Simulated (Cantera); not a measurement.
Mixture: C2H4 : O2 : N2 = 1 : 2.5 : 16.2 (molar parts), at 1.78 atm, adiabatic and at constant pressure. Ignition delay is the time to a rise of 400 K.

Cantera simulation using GRI-Mech 3.0 (53 species, 325 reactions); the numbers are that mechanism's predictions, not measurements. GRI-Mech 3.0 was tuned for natural gas; its chemistry of ethylene as a main component is partial and can be far from experiment. Where the delays flatten at high temperature, the 400 K rule measures the pace of heat release, not the induction time.

Problem. What does this change do: pressure from 1.78 atm to 1.00 atm?

Solution. 
```
quantity                                               before      after
--------------------------------------------------  ---------  ---------
delay at 1100 K                                       13.0 ms    10.0 ms
delay at 1200 K                                      0.652 ms   0.542 ms
delay at 1300 K                                       97.5 µs   0.136 ms
delay at 1400 K                                       43.0 µs    68.8 µs
delay at 1500 K                                       25.6 µs    43.0 µs
apparent activation energy between 1450 and 1550 K  83 kJ/mol  77 kJ/mol
```
